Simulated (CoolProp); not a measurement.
The fluid at 298.15 K and 0.472 MPa (stagnation) flows isentropically through a choked orifice. The same conditions are run with several fluids, on thermodynamics alone (safety and materials aside).

Computed with CoolProp (reference Helmholtz-energy equation of state of each fluid (ammonia: Gao 2020; ethane: Bücker 2006; normal hydrogen: Leachman 2009; CHF3 (R23): Penoncello 2003; fluoroethane (R161): Wu 2012)).

```
fluid                throat to inlet pressure ratio  mass flux (kg/(m² s))  throat temperature (K)
-------------------  ------------------------------  ---------------------  ----------------------
ammonia                                       0.558                    846                   260.8
ethane                                        0.566                   1080                   270.7
normal hydrogen                                   …                    292                   247.2
CHF3 (R23)                                        …                   1650                   270.0
fluoroethane (R161)                           0.574                   1380                       …
```

Q: What belongs in the gaps?

A: 
- normal hydrogen, throat to inlet pressure ratio: 0.525
- CHF3 (R23), throat to inlet pressure ratio: 0.564
- fluoroethane (R161), throat temperature (K): 273.3
